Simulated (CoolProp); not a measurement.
A single-stage vapour-compression cycle with the fluid: evaporating at 297.15 K (dew point), condensing at 339.15 K (bubble point), superheat 5 K, subcooling 5 K, compressor efficiency 0.8, no pressure losses. The same conditions are run with several fluids, on thermodynamics alone (safety and materials aside).

Computed with CoolProp (reference Helmholtz-energy equation of state of each fluid (propane: Lemmon 2009; n-hexane: Thol 2019; isobutane: Bücker 2006; chlorine: Thol 2021; chloromethane (R40): Thol 2014; R1234ze(E): Thol 2016)).

Question: Rank propane, n-hexane, isobutane, chlorine, chloromethane (R40), R1234ze(E) by cooling COP, highest first.

Answer: n-hexane (4.96), chloromethane (R40) (4.85), chlorine (4.77), isobutane (4.65), R1234ze(E) (4.47), propane (4.29)

```tsv
fluid	pressure ratio	discharge temperature (K)	refrigerating effect (kJ/kg)	volumetric capacity (kJ/m³)
propane	2.58	351.8	239	4660
n-hexane	4.82	339.2	288	194
isobutane	2.92	342.4	244	2120
chlorine	2.71	402.6	213	5050
chloromethane (R40)	2.91	387.0	318	3980
R1234ze(E)	3.04	346.1	119	2950
```

The compression ends wet for: n-hexane.
